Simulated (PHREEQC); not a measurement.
Consider water at 85 °C with 0.0064 mol FeCl3, 0.0025 mol CuCl2 and 6.8e-05 mol HCl per kg of water. Closed to the air; pH follows from the charge balance.

All values are PHREEQC results (ion-association model, wateq4f.dat), not measurements.

Give the saturation index SI = log(IAP/K) of Cu(OH)2 (Cu(OH)2), Tenorite (CuO), Goethite (FeOOH), Hematite (Fe2O3), before anything precipitates. Which could form?

Cu(OH)2 -5.30; Tenorite -4.28; Goethite +5.49; Hematite +13.21. Supersaturated: Goethite, Hematite. (pH 2.25.)

At this temperature some constants are extrapolated from 25 °C, and those without enthalpy data are left unchanged.
